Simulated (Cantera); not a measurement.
What does this Cantera script print?

```python
import numpy as np
import cantera as ct

gas = ct.Solution("gri30.yaml")
gas.TPX = 673, 1000000, {'C2H4': 1, 'O2': 3.06, 'N2': 11.5}
flame = ct.FreeFlame(gas, width=0.008)
flame.set_refine_criteria(ratio=3, slope=0.08, curve=0.16)
flame.transport_model = "mixture-averaged"
flame.solve(loglevel=0, auto=True)
z, T = flame.grid, flame.T
thick = (T[-1] - T[0]) / np.gradient(T, z).max()
show = ['C2H4', 'O2', 'NO', 'CH2O', 'C2H', 'CO']
print(f"laminar burning velocity  {flame.velocity[0] * 100:.3f} cm/s")
print(f"burnt temperature         {T[-1]:.1f} K")
print(f"thermal thickness         {thick * 1e3:.4f} mm")
print(f"grid points               {len(z)}")
z0 = z[flame.heat_release_rate.argmax()]
print(f"{'z/mm':>9s}{'T/K':>9s}{'u/(m/s)':>9s}" + "".join(f"{s:>11s}" for s in show))
rows = []
for k in (-3, -2, -1.5, -1, -0.5, -0.25, 0, 0.25, 0.5, 1, 2, 4, 8):
    zz = z0 + k * thick
    rows.append([k * thick, np.interp(zz, z, T), np.interp(zz, z, flame.velocity),
                 *(np.interp(zz, z, flame.X[gas.species_index(s)]) for s in show)])
    print(f"{rows[-1][0] * 1e3:9.3f}{rows[-1][1]:9.1f}{rows[-1][2]:9.3f}" + "".join(f"{x:11.3e}" for x in rows[-1][3:]))
```

Output:

```
laminar burning velocity  204.024 cm/s
burnt temperature         2621.3 K
thermal thickness         0.0293 mm
grid points               164
     z/mm      T/K  u/(m/s)       C2H4         O2         NO       CH2O        C2H         CO
   -0.088    673.0    2.041  6.425e-02  1.966e-01  2.029e-11  4.864e-08  4.200e-24  1.246e-06
   -0.059    673.6    2.044  6.420e-02  1.964e-01  4.493e-10  1.247e-06  5.229e-20  2.347e-05
   -0.044    675.8    2.053  6.409e-02  1.960e-01  2.422e-09  7.638e-06  3.123e-18  1.230e-04
   -0.029    693.8    2.114  6.351e-02  1.941e-01  2.118e-08  7.412e-05  1.146e-15  9.666e-04
   -0.015    910.3    2.808  5.533e-02  1.744e-01  5.130e-07  1.092e-03  4.850e-11  1.233e-02
   -0.007   1312.7    4.112  3.515e-02  1.367e-01  2.532e-06  2.093e-03  5.595e-08  3.679e-02
    0.000   1762.3    5.609  1.049e-02  9.042e-02  7.519e-06  1.028e-03  2.939e-06  6.719e-02
    0.007   2032.3    6.504  1.083e-03  5.879e-02  1.691e-05  2.489e-04  6.135e-06  7.870e-02
    0.015   2149.0    6.857  4.521e-05  4.317e-02  2.805e-05  3.893e-05  1.170e-06  7.210e-02
    0.029   2262.5    7.154  4.516e-08  3.161e-02  4.580e-05  3.752e-07  4.554e-09  5.514e-02
    0.059   2386.2    7.472  6.884e-13  2.443e-02  7.330e-05  1.393e-09  3.387e-13  4.107e-02
    0.117   2495.4    7.756  2.405e-19  1.953e-02  1.200e-04  7.242e-10  5.745e-18  3.227e-02
    0.235   2571.3    7.949  9.234e-23  1.596e-02  1.980e-04  4.531e-10  9.009e-20  2.586e-02
```

Detailed kinetics in Cantera: GRI-Mech 3.0 (53 species, 325 reactions). GRI-Mech 3.0 was tuned for natural gas; its chemistry of ethylene as a main component is partial and can be far from experiment. Burning velocities carry a grid error of a few per cent, more on coarse grids.
